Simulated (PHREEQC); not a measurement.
Part of a PHREEQC output (ion-association model, wateq4f.dat) (species under 1e-09 mol/kgw left out):

```
Initial solution 1.

-----------------------------Solution composition------------------------------

	Elements           Molality       Moles

	Cl                1.560e-04   1.560e-04
	Fe(3)             5.200e-05   5.200e-05
	N(-3)             4.200e-03   4.200e-03
	S(6)              3.010e-02   3.010e-02

----------------------------Description of solution----------------------------

                                       pH  =   1.477      Charge balance
                                       pe  =   4.000
                        Activity of water  =   0.999
                 Ionic strength (mol/kgw)  =   5.593e-02
                       Mass of water (kg)  =   1.000e+00
                 Total alkalinity (eq/kg)  =  -5.610e-02
                       Temperature (°C)  =   9.50
                  Electrical balance (eq)  =   4.750e-15
 Percent error, 100*(Cat-|An|)/(Cat+|An|)  =   0.00
                               Iterations  =  13
                                  Total H  = 1.110852e+02
                                  Total O  = 5.562662e+01

----------------------------Distribution of species----------------------------

                                               Log       Log       Log    mole V
   Species          Molality    Activity  Molality  Activity     Gamma  cm³/mol

   H+              3.909e-02   3.331e-02    -1.408    -1.477    -0.069      0.00
   H2O             5.551e+01   9.988e-01     1.744    -0.001     0.000     18.02
Cl            1.560e-04
   Cl-             1.560e-04   1.263e-04    -3.807    -3.899    -0.092     (0)
   FeCl+2          3.464e-09   1.585e-09    -8.460    -8.800    -0.340     (0)
Fe(3)         5.200e-05
   FeSO4+          3.789e-05   3.116e-05    -4.421    -4.506    -0.085     (0)
   FeHSO4+2        6.479e-06   2.913e-06    -5.188    -5.536    -0.347     (0)
   Fe(SO4)2-       4.569e-06   3.741e-06    -5.340    -5.427    -0.087     (0)
   Fe+3            2.943e-06   6.978e-07    -5.531    -6.156    -0.625     (0)
   FeOH+2          1.128e-07   5.158e-08    -6.948    -7.287    -0.340     (0)
   FeCl+2          3.464e-09   1.585e-09    -8.460    -8.800    -0.340     (0)
N(-3)         4.200e-03
   NH4+            3.907e-03   3.199e-03    -2.408    -2.495    -0.087     (0)
   NH4SO4-         2.931e-04   2.411e-04    -3.533    -3.618    -0.085     (0)
S(6)          3.010e-02
   HSO4-           1.690e-02   1.382e-02    -1.772    -1.859    -0.087     (0)
   SO4-2           1.285e-02   5.849e-03    -1.891    -2.233    -0.342     (0)
   NH4SO4-         2.931e-04   2.411e-04    -3.533    -3.618    -0.085     (0)
   FeSO4+          3.789e-05   3.116e-05    -4.421    -4.506    -0.085     (0)
   FeHSO4+2        6.479e-06   2.913e-06    -5.188    -5.536    -0.347     (0)
   Fe(SO4)2-       4.569e-06   3.741e-06    -5.340    -5.427    -0.087     (0)

------------------------------Saturation indices-------------------------------

  Phase               SI** log IAP   log K(282 K,   1 atm)

  Fe(OH)2.7Cl.3    -0.30     -3.34   -3.04  Fe(OH)2.7Cl0.3
  Fe(OH)3(a)       -6.62     -1.73    4.89  Fe(OH)3
  Goethite         -1.31     -1.73   -0.42  FeOOH
  H2(g)           -10.95    -14.03   -3.08  H2
  H2O(g)           -1.93     -0.00    1.93  H2O
  Hematite         -0.68     -3.45   -2.77  Fe2O3
  JarositeH       -12.38    -15.55   -3.17  (H3O)Fe3(SO4)2(OH)6
  Maghemite        -9.84     -3.45    6.39  Fe2O3
  NH3(g)          -12.86    -10.76    2.10  NH3
  O2(g)           -66.83    -69.59   -2.76  O2

**For a gas, SI = log10(fugacity). Fugacity = pressure * phi / 1 atm.
  For ideal gases, phi = 1.
```

**Question.** What share of the N does its main species hold, and what mean charge does dissolved N carry?

**Answer.** NH4+ holds 93 % of the N; over all its species the charge per N is 0.86.

This is a speciation only: nothing precipitates in the calculation. Species that the database lacks are ignored. At this temperature some constants are extrapolated from 25 °C, and those without enthalpy data are left unchanged. Rows of some solids may be left out of the saturation table. The pe isn't typed and stays at its default of 4, so the indices of metals, sulfur and redox gases mean little. Solids whose constants lack an enthalpy keep their 25 °C log K in the table.
